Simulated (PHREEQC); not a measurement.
**Brine: an equilibrium model**

A solution holds 79 mmol/kgw Na2CO3, 7.1 mmol/kgw MgSO4 and 15 mmol/kgw KBr, at 25 °C. Closed to the air; pH follows from the charge balance.

The numbers come from PHREEQC with the Pitzer model, pitzer.dat.

No solid was allowed to form.

Q: What pH does the model give?

A: pH 11.26.

Q: In which forms is Mg present?

A: MgCO3 67 %, Mg+2 31 %, MgOH+ 2.1 % of the Mg.

The solution is supersaturated, for example in Brucite, Magnesite (slow to form), so a real one may precipitate; this is no full list.
